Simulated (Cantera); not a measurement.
Input: 1 mol CCl₄, 0.77 mol H₂, held at 1375 °C and 480 Torr.

These are equilibrium values from Cantera (NASA tables, ideal gas, pure condensed phases), not measurements of a reactor. Candidate condensed phases: C, C₆H₆, C₇H₈, C₈H₁₈; 91 gas species. The numbers say what is thermodynamically allowed, not how fast it happens.

### Question
What is the equilibrium state?

### Answer
- x(HCl) = 0.526
- x(Cl₂) = 0.365
- x(Cl) = 0.109
- x(C₂Cl₂) = 1.56e-5
- x(CCl₄) = 9.42e-6
- x(CCl₃) = 4.37e-6
- n(C(graphite)) = 1.000 mol
- gas amount = 2.930 mol
